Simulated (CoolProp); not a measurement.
A single-stage vapour-compression cycle with the fluid: evaporating at 269.15 K (dew point), condensing at 323.15 K (bubble point), superheat 0 K, subcooling 2 K, compressor efficiency 0.85, no pressure losses. The same conditions are run with several fluids, on thermodynamics alone (safety and materials aside).

Computed with CoolProp (reference Helmholtz-energy equation of state of each fluid (vinyl chloride: Thol 2022; n-butane: Bücker 2006; isopentane: Lemmon 2006; R143a: Lemmon and Jacobsen 2000; CF3OCH3 (HFE-143m): Akasaka 2012; R1336mzz(Z): McLinden 2020)).

Question: Rank vinyl chloride, n-butane, isopentane, R143a, CF3OCH3 (HFE-143m), R1336mzz(Z) by cooling COP, highest first.

Answer: vinyl chloride (3.55), isopentane (3.38), n-butane (3.35), R1336mzz(Z) (3.30), CF3OCH3 (HFE-143m) (3.12), R143a (2.76)

```
fluid               pressure ratio  discharge temperature (K)  refrigerating effect (kJ/kg)  volumetric capacity (kJ/m³)
------------------  --------------  -------------------------  ----------------------------  ---------------------------
vinyl chloride                5.23                      362.5                           267                         1160
n-butane                      5.60                      324.0                           262                          626
isopentane                    7.09                      323.1                           249                          237
R143a                         4.23                      335.7                           106                         2550
CF3OCH3 (HFE-143m)            5.06                      329.2                           124                         1350
R1336mzz(Z)                   8.81                      323.1                           118                          179
```

The compression ends wet for: isopentane; R1336mzz(Z).
